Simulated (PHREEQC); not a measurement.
PHREEQC input (ion-association model, phreeqc.dat):

```
SOLUTION 1
  temp 25
  units mol/kgw
  pH 7 charge
  S(-2) 0.013
  Cl 0.0016
END
```

Output (species under 1e-12 mol/kgw left out):

```
Initial solution 1.

-----------------------------Solution composition------------------------------

	Elements           Molality       Moles

	Cl                1.600e-03   1.600e-03
	S(-2)             1.300e-02   1.300e-02

----------------------------Description of solution----------------------------

                                       pH  =   2.814      Charge balance
                                       pe  =   4.000
    Specific Conductance (µS/cm,  25°C)  = 661
                        Density (g/cm³)  =   0.99703
                               Volume (L)  =   1.00348
                        Activity of water  =   1.000
                 Ionic strength (mol/kgw)  =   1.601e-03
                       Mass of water (kg)  =   1.000e+00
                 Total alkalinity (eq/kg)  =  -1.600e-03
                       Temperature (°C)  =  25.00
                  Electrical balance (eq)  =   1.745e-17
 Percent error, 100*(Cat-|An|)/(Cat+|An|)  =   0.00
                               Iterations  =   9
                                  Total H  = 1.110400e+02
                                  Total O  = 5.550622e+01

----------------------------Distribution of species----------------------------

                                               Log       Log       Log    mole V
   Species          Molality    Activity  Molality  Activity     Gamma  cm³/mol

   H+              1.601e-03   1.535e-03    -2.796    -2.814    -0.018      0.00
   OH-             6.894e-12   6.591e-12   -11.162   -11.181    -0.020     -4.10
   H2O             5.551e+01   9.997e-01     1.744    -0.000     0.000     18.07
Cl            1.600e-03
   Cl-             1.600e-03   1.530e-03    -2.796    -2.815    -0.019     18.08
S(-2)         1.300e-02
   H2S             1.300e-02   1.300e-02    -1.886    -1.886     0.000     37.16
   HS-             1.013e-06   9.688e-07    -5.994    -6.014    -0.020     20.61

------------------------------Saturation indices-------------------------------

  Phase               SI** log IAP   log K(298 K,   1 atm)

  H2(g)           -13.68    -16.78   -3.10  H2
  H2O(g)           -1.50     -0.00    1.50  H2O
  H2S(g)           -0.84     -8.83   -7.99  H2S
  O2(g)           -55.93    -58.82   -2.89  O2
  Sulfur            6.86     11.74    4.88  S

**For a gas, SI = log10(fugacity). Fugacity = pressure * phi / 1 atm.
  For ideal gases, phi = 1.
```

Precipitation was switched off in this run. Rows of some solids may be left out of the saturation table. The pe isn't typed and stays at its default of 4, so the indices of metals, sulfur and redox gases mean little.
